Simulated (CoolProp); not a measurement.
R1234ze(E) at 298.15 K and 10.1 MPa is throttled through a valve to 4.2 MPa with no heat exchange. Each further row changes one setting.

Values from CoolProp's reference Helmholtz-energy equation of state, Thol 2016.

```json
[
 {"case": "as stated", "temperature change (K)": "…", "final density (kg/m³)": "1180"},
 {"case": "outlet pressure 1.26 MPa", "temperature change (K)": "…", "final density (kg/m³)": "…"},
 {"case": "outlet pressure 5.46 MPa", "temperature change (K)": "+0.8", "final density (kg/m³)": "1180"}
]
```

**Question.** Complete the blanks.

**Answer.** 
- as stated, temperature change (K): +1.0
- outlet pressure 1.26 MPa, temperature change (K): +1.4
- outlet pressure 1.26 MPa, final density (kg/m³): 1160
